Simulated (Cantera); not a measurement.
A perfectly stirred reactor is fed with 5.56 % CH4, 19.9 % O2, 74.6 % N2, at 100000 Pa; it is adiabatic with a 675 K inlet, and is followed from long to short residence time, starting on the burning branch (τ in s: 0.23, 0.082, 0.029, 0.01, 0.0035, 0.0012, 0.00042, 0.00015, 5.1e-05).

Cantera simulation using GRI-Mech 3.0 (53 species, 325 reactions); the numbers are that mechanism's predictions, not measurements.

One state of this run: T (K) = 1843; x CH4 = 6.29e-5; x O2 = 0.0875; x CH2CO = 9.03e-9; x H2O2 = 2.02e-7; x HO2 = 7.17e-6. x: mole fraction; the columns are a selection and need not sum to one.

Q: Which value of τ (s) does it belong to?
A) 0.029
B) 0.0035
C) 0.0012
D) 0.23

A: B, 0.0035
